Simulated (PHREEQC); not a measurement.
PHREEQC input (Pitzer model, pitzer.dat):

```
SOLUTION 1
  temp 90
  units mol/kgw
  pH 7 charge
  Cl 6.42
  K 0.42
END
```

Output (species under 1e-08 mol/kgw left out):

```
Initial solution 1.

-----------------------------Solution composition------------------------------

	Elements           Molality       Moles

	Cl                6.420e+00   6.420e+00
	K                 4.200e-01   4.200e-01

----------------------------Description of solution----------------------------

                                       pH  =  -1.914      Charge balance
                                       pe  =   4.000
    Specific Conductance (µS/cm,  90°C)  = 2000313
                        Density (g/cm³)  =   1.06789
                               Volume (L)  =   1.17061
                        Activity of water  =   0.651
                 Ionic strength (mol/kgw)  =   6.420e+00
                       Mass of water (kg)  =   1.000e+00
                 Total alkalinity (eq/kg)  =  -6.000e+00
                       Temperature (°C)  =  90.00
                  Electrical balance (eq)  =  -1.871e-12
 Percent error, 100*(Cat-|An|)/(Cat+|An|)  =  -0.00
                               Iterations  =  16
                         Gamma iterations  =   5
                      Osmotic coefficient  =   1.85672
                         Density of water  =   0.96531
                                  Total H  = 1.170124e+02
                                  Total O  = 5.550622e+01

----------------------------Distribution of species----------------------------

                                                    MacInnes  MacInnes
                                MacInnes       Log       Log       Log    mole V
   Species          Molality    Activity  Molality  Activity     Gamma  cm³/mol

   H+              6.000e+00   8.205e+01     0.778     1.914     1.136      0.00
   H2O             5.551e+01   6.508e-01     1.744    -0.187     0.000     18.66
Cl            6.420e+00
   Cl-             6.420e+00   3.969e+00     0.808     0.599    -0.209     20.16
K             4.200e-01
   K+              4.200e-01   9.359e-01    -0.377    -0.029     0.348     12.48

------------------------------Saturation indices-------------------------------

  Phase               SI** log IAP   log K(363 K,   1 atm)

  H2O(g)           -0.35     -0.19    0.16  H2O
  Sylvite          -0.73      0.57    1.30  KCl

**For a gas, SI = log10(fugacity). Fugacity = pressure * phi / 1 atm.
  For ideal gases, phi = 1.
```

No solid was allowed to form. Complexes and solids missing from the database can't appear. In brines, pH and single-ion activities rest on the MacInnes convention. Away from 25 °C the constants follow the database's enthalpies or fits; those with neither stay at their 25 °C values. Rows of some solids may be left out of the saturation table. The pe isn't typed and stays at its default of 4, so the indices of metals, sulfur and redox gases mean little. Solids whose constants lack an enthalpy keep their 25 °C log K in the table.
